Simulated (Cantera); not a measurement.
Charge: 1 mol SiC, 0.036 mol CO₂, a varied amount of N₂, equilibrated at 420 Torr.

Method: chemical equilibrium by Gibbs-energy minimisation in Cantera with the NASA 1993 tables (ideal gas, pure condensed phases). Candidate condensed phases: C, Si, SiC, SiO₂, Si₂N₂O, Si₃N₄; 34 gas species. N₂ is the only nitrogen source here; it is nearly inert below about 1500 K, so the nitride shown seldom forms there in practice. Mutual solubility and eutectic melting of coexisting phases are not modelled. Rates play no part.

What condenses at these points (T in K, n(N₂) in mol): (1600, 200); (1300, 66); (1150, 22); (1400, 32); (1500, 420)?


```
T (K)  n(N₂) in mol    condensed phases  Si condensed (%)
-----  ------------  ------------------  ----------------
1600            200           C + Si₃N₄             100.0
1300             66  C + Si₂N₂O + Si₃N₄             100.0
1150             22  C + Si₂N₂O + Si₃N₄             100.0
1400             32  C + Si₂N₂O + Si₃N₄             100.0
1500            420  C + Si₂N₂O + Si₃N₄             100.0
```
